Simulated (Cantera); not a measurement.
Predominance diagram of Al at 775 K against the partial pressures of O₂ and N₂ (log10, bar). Standard-state values (1 bar) from the NASA 1993 polynomials, evaluated with Cantera. Candidates: Al(s), AlN(s), Al₂O₃(s). Only these pure phases compete in this equilibrium. 

```
log p(N₂) \ log p(O₂)
        columns: -44, -41.8, -39.6, -37.4, -35.2, -33, -30.8, -28.6, -26.4, -24.2, -22, -19.8, -17.6, -15.4, -13.2, -11, -8.8, -6.6, -4.4, -2.2, 0
      1  A B B B B B B B B B B B B B B B B B B B B
     -2  B B B B B B B B B B B B B B B B B B B B B
     -5  B B B B B B B B B B B B B B B B B B B B B
     -8  B B B B B B B B B B B B B B B B B B B B B
    -11  B B B B B B B B B B B B B B B B B B B B B
    -14  B B B B B B B B B B B B B B B B B B B B B
    -17  B B B B B B B B B B B B B B B B B B B B B
    -20  B B B B B B B B B B B B B B B B B B B B B
    -23  B B B B B B B B B B B B B B B B B B B B B
    -26  B B B B B B B B B B B B B B B B B B B B B
    -29  B B B B B B B B B B B B B B B B B B B B B
    -32  B B B B B B B B B B B B B B B B B B B B B
```

A: AlN(s); B: Al₂O₃(s).
